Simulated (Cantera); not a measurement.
Input (Python, Cantera) and output of one run.

```python
import numpy as np
import cantera as ct

gas_names = """
    C CN C2 CCN CNC C2N2 C3 C4 C4N2 C5 N N2 Si SiC SiC2 SiN Si2 Si2C Si2N Si3
""".split()
cond_names = """
    C(gr) Si(cr) Si(L) SiC(b) Si3N4(a)
""".split()


# ... load() reads the species with a 1 bar reference pressure and builds the phases ...
atoms = {
    'SiC': {'Si': 1, 'C': 1},
    'Si': {'Si': 1},
    'N2': {'N': 2},
}
top_T = {'C(gr)': 4500, 'SiC(b)': 3050, 'Si3N4(a)': 2400}  # K; cautious upper limits of use, not melting points


# ... equilibrate(T, P, feed) seeds the gas with the atoms and calls Mixture.equilibrate('TP', solver="vcs", rtol=1e-11, max_steps=5000) ...
results = []
P = 1000  # Pa
for T in [1425, 1500, 1575, 1650, 1725, 1800, 1875, 1950, 2025]:
    for m in [0.032, 0.055, 0.096, 0.17, 0.29, 0.51, 0.9, 1.6, 2.7, 4.8, 8.3]:
        feed = {'SiC': 1, 'Si': 0.019, 'N2': m}  # mol
        mix = equilibrate(T, P, feed)
        results.append((T, P, feed, dict(zip(mix.species_names, mix.species_moles))))

for T, P, feed, n in results:
    print(f"{T:7g} {feed['N2']:10.4g}  " + (" + ".join(c for c in cond_names if n.get(c, 0) > 1e-12) or "gas only"))
```

It prints:

```
   1425      0.032  SiC(b) + Si3N4(a)
   1425      0.055  SiC(b) + Si3N4(a)
   1425      0.096  SiC(b) + Si3N4(a)
   1425       0.17  SiC(b) + Si3N4(a)
   1425       0.29  SiC(b) + Si3N4(a)
   1425       0.51  SiC(b) + Si3N4(a)
   1425        0.9  SiC(b) + Si3N4(a)
   1425        1.6  SiC(b) + Si3N4(a)
   1425        2.7  SiC(b) + Si3N4(a)
   1425        4.8  SiC(b) + Si3N4(a)
   1425        8.3  SiC(b) + Si3N4(a)
   1500      0.032  SiC(b) + Si3N4(a)
   1500      0.055  SiC(b) + Si3N4(a)
   1500      0.096  SiC(b) + Si3N4(a)
   1500       0.17  SiC(b) + Si3N4(a)
   1500       0.29  SiC(b) + Si3N4(a)
   1500       0.51  SiC(b) + Si3N4(a)
   1500        0.9  SiC(b) + Si3N4(a)
   1500        1.6  SiC(b) + Si3N4(a)
   1500        2.7  SiC(b) + Si3N4(a)
   1500        4.8  SiC(b) + Si3N4(a)
   1500        8.3  SiC(b) + Si3N4(a)
   1575      0.032  SiC(b) + Si3N4(a)
   1575      0.055  SiC(b) + Si3N4(a)
   1575      0.096  SiC(b) + Si3N4(a)
   1575       0.17  SiC(b) + Si3N4(a)
   1575       0.29  SiC(b) + Si3N4(a)
   1575       0.51  SiC(b) + Si3N4(a)
   1575        0.9  SiC(b) + Si3N4(a)
   1575        1.6  SiC(b) + Si3N4(a)
   1575        2.7  SiC(b) + Si3N4(a)
   1575        4.8  SiC(b) + Si3N4(a)
   1575        8.3  SiC(b) + Si3N4(a)
   1650      0.032  SiC(b) + Si3N4(a)
   1650      0.055  SiC(b) + Si3N4(a)
   1650      0.096  SiC(b) + Si3N4(a)
   1650       0.17  SiC(b) + Si3N4(a)
   1650       0.29  SiC(b) + Si3N4(a)
   1650       0.51  SiC(b) + Si3N4(a)
   1650        0.9  SiC(b) + Si3N4(a)
   1650        1.6  SiC(b) + Si3N4(a)
   1650        2.7  SiC(b) + Si3N4(a)
   1650        4.8  SiC(b) + Si3N4(a)
   1650        8.3  SiC(b) + Si3N4(a)
   1725      0.032  SiC(b) + Si3N4(a)
   1725      0.055  SiC(b) + Si3N4(a)
   1725      0.096  SiC(b) + Si3N4(a)
   1725       0.17  SiC(b) + Si3N4(a)
   1725       0.29  SiC(b) + Si3N4(a)
   1725       0.51  SiC(b) + Si3N4(a)
   1725        0.9  SiC(b) + Si3N4(a)
   1725        1.6  SiC(b) + Si3N4(a)
   1725        2.7  SiC(b) + Si3N4(a)
   1725        4.8  SiC(b) + Si3N4(a)
   1725        8.3  SiC(b) + Si3N4(a)
   1800      0.032  SiC(b) + Si3N4(a)
   1800      0.055  SiC(b) + Si3N4(a)
   1800      0.096  SiC(b) + Si3N4(a)
   1800       0.17  SiC(b) + Si3N4(a)
   1800       0.29  SiC(b) + Si3N4(a)
   1800       0.51  SiC(b) + Si3N4(a)
   1800        0.9  SiC(b) + Si3N4(a)
   1800        1.6  SiC(b) + Si3N4(a)
   1800        2.7  SiC(b) + Si3N4(a)
   1800        4.8  SiC(b) + Si3N4(a)
   1800        8.3  SiC(b) + Si3N4(a)
   1875      0.032  Si(L) + SiC(b)
   1875      0.055  Si(L) + SiC(b)
   1875      0.096  Si(L) + SiC(b)
   1875       0.17  Si(L) + SiC(b)
   1875       0.29  Si(L) + SiC(b)
   1875       0.51  Si(L) + SiC(b)
   1875        0.9  Si(L) + SiC(b)
   1875        1.6  Si(L) + SiC(b)
   1875        2.7  Si(L) + SiC(b)
   1875        4.8  Si(L) + SiC(b)
   1875        8.3  Si(L) + SiC(b)
   1950      0.032  Si(L) + SiC(b)
   1950      0.055  Si(L) + SiC(b)
   1950      0.096  Si(L) + SiC(b)
   1950       0.17  Si(L) + SiC(b)
   1950       0.29  Si(L) + SiC(b)
   1950       0.51  Si(L) + SiC(b)
   1950        0.9  Si(L) + SiC(b)
   1950        1.6  Si(L) + SiC(b)
   1950        2.7  Si(L) + SiC(b)
   1950        4.8  Si(L) + SiC(b)
   1950        8.3  SiC(b)
   2025      0.032  Si(L) + SiC(b)
   2025      0.055  Si(L) + SiC(b)
   2025      0.096  Si(L) + SiC(b)
   2025       0.17  Si(L) + SiC(b)
   2025       0.29  Si(L) + SiC(b)
   2025       0.51  Si(L) + SiC(b)
   2025        0.9  Si(L) + SiC(b)
   2025        1.6  Si(L) + SiC(b)
   2025        2.7  Si(L) + SiC(b)
   2025        4.8  SiC(b)
   2025        8.3  SiC(b)
```

Cantera equilibrium calculation (NASA polynomials, part measured and part estimated; ideal gas, pure solids and liquids). N2 is the only nitrogen source here; it is nearly inert below about 1500 K, so the nitride shown seldom forms there in practice. Mutual solubility and eutectic melting of coexisting phases are not modelled.
